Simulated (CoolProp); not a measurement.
A single-stage vapour-compression cycle with R1234ze(E): evaporating at 270.15 K (dew point), condensing at 335.15 K (bubble point), superheat 8 K, subcooling 8 K, compressor efficiency 0.9, no pressure losses. Each further row changes one setting.

Computed with CoolProp (reference Helmholtz-energy equation of state, Thol 2016).

```json
[
 {"case": "as stated", "cooling COP": "2.72", "pressure ratio": "6.91", "discharge temperature (K)": "343.2", "refrigerating effect (kJ/kg)": "114", "volumetric capacity (kJ/m³)": "1150"},
 {"case": "evaporating temperature 275.15 K", "cooling COP": "3.10", "pressure ratio": "5.75", "discharge temperature (K)": "342.9", "refrigerating effect (kJ/kg)": "117", "volumetric capacity (kJ/m³)": "1420"},
 {"case": "condensing temperature 330.15 K", "cooling COP": "3.09", "pressure ratio": "6.13", "discharge temperature (K)": "338.3", "refrigerating effect (kJ/kg)": "121", "volumetric capacity (kJ/m³)": "1230"},
 {"case": "subcooling 13 K", "cooling COP": "2.90", "pressure ratio": "6.91", "discharge temperature (K)": "343.2", "refrigerating effect (kJ/kg)": "121", "volumetric capacity (kJ/m³)": "1230"},
 {"case": "superheat 18 K", "cooling COP": "2.79", "pressure ratio": "6.91", "discharge temperature (K)": "352.7", "refrigerating effect (kJ/kg)": "122", "volumetric capacity (kJ/m³)": "1190"},
 {"case": "compressor efficiency 0.8", "cooling COP": "2.42", "pressure ratio": "6.91", "discharge temperature (K)": "347.7", "refrigerating effect (kJ/kg)": "114", "volumetric capacity (kJ/m³)": "1150"}
]
```
